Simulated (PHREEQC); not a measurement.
Predominance of Mn at 25 °C: total Mn 1e-05 mol/kgw, in an inert sodium salt; pH is set by adding NaOH or an inert acid, and the ionic strength runs from 0.10 to 0.49 mol/kgw over the map. No CO2 enters from the air. The second axis is log10 of total C(4) in mol/kgw; Mn is present as Mn(2), closed to oxygen. Only these solids could form: Rhodochrosite, Pyrochroite.  Each point names the form that holds most of the Mn.

All values are PHREEQC results (ion-association model, wateq4f.dat), not measurements.

```
log total C(4) | pH from 2 to 12 in steps of 0.62
    -1 | 1  1  1  1  1  1  1  4  2  2  2  2  2  2  2  2  2
 -1.33 | 1  1  1  1  1  1  1  1  2  2  2  2  2  2  2  2  2
 -1.67 | 1  1  1  1  1  1  1  1  2  2  2  2  2  2  2  2  3
    -2 | 1  1  1  1  1  1  1  1  1  2  2  2  2  2  2  2  3
 -2.33 | 1  1  1  1  1  1  1  1  1  2  2  2  2  2  2  2  3
 -2.67 | 1  1  1  1  1  1  1  1  1  1  2  2  2  2  2  2  3
    -3 | 1  1  1  1  1  1  1  1  1  1  2  2  2  2  2  3  3
 -3.33 | 1  1  1  1  1  1  1  1  1  1  1  2  2  2  2  3  3
 -3.67 | 1  1  1  1  1  1  1  1  1  1  1  2  2  2  2  3  3
    -4 | 1  1  1  1  1  1  1  1  1  1  1  1  2  2  2  3  3
 -4.33 | 1  1  1  1  1  1  1  1  1  1  1  1  1  2  3  3  3
 -4.67 | 1  1  1  1  1  1  1  1  1  1  1  1  1  1  3  3  3
    -5 | 1  1  1  1  1  1  1  1  1  1  1  1  1  1  3  3  3
```

Key: 1 = Mn+2, 2 = Rhodochrosite (solid), 3 = Pyrochroite (solid), 4 = MnHCO3+.

Phases and species missing from the database can't appear, and slow reactions may keep a real system off this map.
